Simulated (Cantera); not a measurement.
Predominance diagram of Mg at 1027 °C against the partial pressures of O₂ and Cl₂ (log10, bar). Standard-state values (1 bar) from the NASA 1993 polynomials, evaluated with Cantera. Candidates: Mg(l), MgCl₂(l), MgO(s). Only these pure phases compete in this equilibrium. Not in the tables: oxide halides.

```
log p(Cl₂) \ log p(O₂)
        columns: -18, -16.6, -15.2, -13.8, -12.5, -11.1, -9.7, -8.3, -6.9, -5.5, -4.2, -2.8, -1.4, 0
      1  A A A A A A A A A A A A A A
   -1.4  A A A A A A A A A A A B B B
   -3.7  A A A A A A A A B B B B B B
   -6.1  A A A A B B B B B B B B B B
   -8.4  A B B B B B B B B B B B B B
  -10.8  B B B B B B B B B B B B B B
  -13.1  B B B B B B B B B B B B B B
  -15.5  B B B B B B B B B B B B B B
  -17.9  B B B B B B B B B B B B B B
  -20.2  B B B B B B B B B B B B B B
  -22.6  B B B B B B B B B B B B B B
  -24.9  B B B B B B B B B B B B B B
  -27.3  B B B B B B B B B B B B B B
  -29.6  B B B B B B B B B B B B B B
    -32  B B B B B B B B B B B B B B
```

A: MgCl₂(l); B: MgO(s).
